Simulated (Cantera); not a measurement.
Cantera with NASA thermochemical tables; ideal gases at 1 bar, condensed phases pure. Values are per mole of reaction as written; species without (g) are pure solids or liquids, kept so even where they would boil at 1 bar.

3 Ti₃O₅ + 3 TiCl₂ → 5 Ti₂O₃ + 2 TiCl₃(g), with ΔH° = 241.2 kJ and ΔS° = 371.1 J/K at 300 K.

How far is the shortcut ΔG° ≈ ΔH°(300 K) − T·ΔS°(300 K) from the full temperature-dependent value at 700, 800, 900, 1000, 1100, 1200 K?


| T (K) | shortcut (kJ) | full (kJ) | difference (kJ) | difference in log10 K |
|---|---|---|---|---|
| 700 | -18.6 | 2.8 | -21.4 | 1.60 |
| 800 | -55.7 | -27.6 | -28.1 | 1.83 |
| 900 | -92.8 | -58.6 | -34.2 | 1.99 |
| 1000 | -129.9 | -89.8 | -40.1 | 2.09 |
| 1100 | -167.0 | -121.3 | -45.7 | 2.17 |
| 1200 | -204.1 | -152.8 | -51.4 | 2.24 |
The shortcut ignores the heat-capacity change of the reaction.
